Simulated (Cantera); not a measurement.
Standard-state values (1 bar) from the NASA 1993 polynomials, evaluated with Cantera. Values are per mole of reaction as written; species without (g) are pure solids or liquids, kept so even where they would boil at 1 bar.

### Question
Between 300 and 1100 K, where is each reaction favourable under standard conditions?
- FeCl2(g) + Cl(g) → FeCl3
- 2 FeCl2 + Cl2(g) → 2 FeCl3(g)

### Answer
- FeCl2(g) + Cl(g) → FeCl3: ΔG° is -283 kJ at 300 K and -86 kJ at 1100 K; it stays negative (K > 1). ΔH° is -303 kJ and ΔS° -197 J/K at 1100 K.
- 2 FeCl2 + Cl2(g) → 2 FeCl3(g): ΔG° is 109 kJ at 300 K and -38 kJ at 1100 K; it changes sign between 800 and 875 K. ΔH° is 54 kJ and ΔS° 83 J/K at 1100 K.
